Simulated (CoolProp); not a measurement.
A single-stage vapour-compression cycle with the fluid: evaporating at 216.15 K (dew point), condensing at 264.15 K (bubble point), superheat 2 K, subcooling 2 K, compressor efficiency 0.9, no pressure losses. The same conditions are run with several fluids, on thermodynamics alone (safety and materials aside).

Model: reference Helmholtz-energy equation of state of each fluid (isobutane: Bücker 2006; CHF3 (R23): Penoncello 2003; R13: Platzer 1990; R404A: Lemmon 2003; R115: Lemmon 2016; C2F6 (R116): Lemmon 2006), in CoolProp. The equations of Platzer and Polt are older, rougher fits. Blends and air are pseudo-pure fits.

| fluid | cooling COP | pressure ratio | discharge temperature (K) | refrigerating effect (kJ/kg) | volumetric capacity (kJ/m³) |
|---|---|---|---|---|---|
| isobutane | 3.45 | 10.1 | 282.3 | 307 | 111 |
| CHF3 (R23) | 3.03 | 5.45 | 307.2 | 153 | 2320 |
| R13 | 3.00 | 4.91 | 286.4 | 90.5 | 1810 |
| R404A | 3.24 | 8.10 | 285.5 | 150 | 466 |
| R115 | 3.21 | 7.75 | 267.8 | 89.5 | 330 |
| C2F6 (R116) | 2.64 | 5.20 | 267.8 | 57.8 | 1340 |
